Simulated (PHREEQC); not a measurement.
Part of a PHREEQC output (ion-association model, wateq4f.dat) (species under 1e-09 mol/kgw left out):

```
Initial solution 1.

-----------------------------Solution composition------------------------------

	Elements           Molality       Moles

	Cl                3.100e-04   3.100e-04
	Cu(2)             9.800e-03   9.800e-03
	K                 3.100e-04   3.100e-04
	N(5)              1.960e-02   1.960e-02
	S(6)              1.300e-01   1.300e-01

----------------------------Description of solution----------------------------

                                       pH  =   0.909      Charge balance
                                       pe  =   4.000
                        Activity of water  =   0.995
                 Ionic strength (mol/kgw)  =   1.976e-01
                       Mass of water (kg)  =   1.000e+00
                 Total alkalinity (eq/kg)  =  -2.600e-01
                       Temperature (°C)  =  25.00
                  Electrical balance (eq)  =   2.648e-13
 Percent error, 100*(Cat-|An|)/(Cat+|An|)  =   0.00
                               Iterations  =   9
                                  Total H  = 1.112724e+02
                                  Total O  = 5.608502e+01

----------------------------Distribution of species----------------------------

                                               Log       Log       Log    mole V
   Species          Molality    Activity  Molality  Activity     Gamma  cm³/mol

   H+              1.547e-01   1.234e-01    -0.811    -0.909    -0.098      0.00
   H2O             5.551e+01   9.947e-01     1.744    -0.002     0.000     18.07
Cl            3.100e-04
   Cl-             3.081e-04   2.196e-04    -3.511    -3.658    -0.147     (0)
   CuCl+           1.876e-06   1.349e-06    -5.727    -5.870    -0.143     (0)
Cu(2)         9.800e-03
   Cu+2            6.946e-03   2.282e-03    -2.158    -2.642    -0.483     (0)
   CuSO4           2.852e-03   2.985e-03    -2.545    -2.525     0.020     (0)
   CuCl+           1.876e-06   1.349e-06    -5.727    -5.870    -0.143     (0)
K             3.100e-04
   K+              2.972e-04   2.118e-04    -3.527    -3.674    -0.147     (0)
   KSO4-           1.277e-05   9.534e-06    -4.894    -5.021    -0.127     (0)
N(5)          1.960e-02
   NO3-            1.960e-02   1.363e-02    -1.708    -1.865    -0.158     (0)
S(6)          1.300e-01
   HSO4-           1.053e-01   7.686e-02    -0.977    -1.114    -0.137     (0)
   SO4-2           2.181e-02   6.405e-03    -1.661    -2.193    -0.532     (0)
   CuSO4           2.852e-03   2.985e-03    -2.545    -2.525     0.020     (0)
   KSO4-           1.277e-05   9.534e-06    -4.894    -5.021    -0.127     (0)

------------------------------Saturation indices-------------------------------

  Phase               SI** log IAP   log K(298 K,   1 atm)

  Antlerite       -14.78     -6.49    8.29  Cu3(OH)4SO4
  Atacamite       -13.56     -6.22    7.34  Cu2(OH)3Cl
  Brochantite     -22.66     -7.32   15.34  Cu4(OH)6SO4
  Chalcanthite     -2.21     -4.85   -2.64  CuSO4:5H2O
  Cu(OH)2          -9.47     -0.83    8.64  Cu(OH)2
  Cu2(OH)3NO3     -13.67     -4.43    9.24  Cu2(OH)3NO3
  CuOCuSO4        -17.19     -5.66   11.53  CuO:CuSO4
  CuSO4            -7.85     -4.84    3.01  CuSO4
  H2(g)            -9.82    -12.97   -3.15  H2
  H2O(g)           -1.51     -0.00    1.51  H2O
  Langite         -24.11     -7.32   16.79  Cu4(OH)6SO4:H2O
  Melanothallite  -13.69     -9.96    3.73  CuCl2
  O2(g)           -63.56    -66.45   -2.89  O2
  Tenorite         -8.45     -0.83    7.62  CuO

**For a gas, SI = log10(fugacity). Fugacity = pressure * phi / 1 atm.
  For ideal gases, phi = 1.
```

Problem. What share of the Cu does its main species hold, and what mean charge does dissolved Cu carry?

Solution. Cu+2 holds 71 % of the Cu; over all its species the charge per Cu is 1.42.

Precipitation was switched off in this run. Rows of some solids may be left out of the saturation table. The pe isn't typed and stays at its default of 4, so the indices of metals, sulfur and redox gases mean little.
